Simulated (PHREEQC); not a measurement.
Consider water at 25 °C with 0.05 mol/kgw Al2(SO4)3, 0.011 mol/kgw ZnCl2 and 0.0023 mol/kgw HCl. Closed to the air; pH follows from the charge balance.

Model: ion-association model, wateq4f.dat, run in PHREEQC.

### Question
Give the saturation index SI = log(IAP/K) of Goslarite (ZnSO4:7H2O), Boehmite (AlOOH), Basaluminite (Al4(OH)10SO4), Al(OH)3(a) (Al(OH)3), Gibbsite (Al(OH)3), before anything precipitates. Which could form?

### Answer
Goslarite -2.78; Boehmite -2.27; Basaluminite -5.54; Al(OH)3(a) -4.49; Gibbsite -1.80. All of them are undersaturated. (pH 3.04.)

A positive SI says that a solid can form, not how fast.
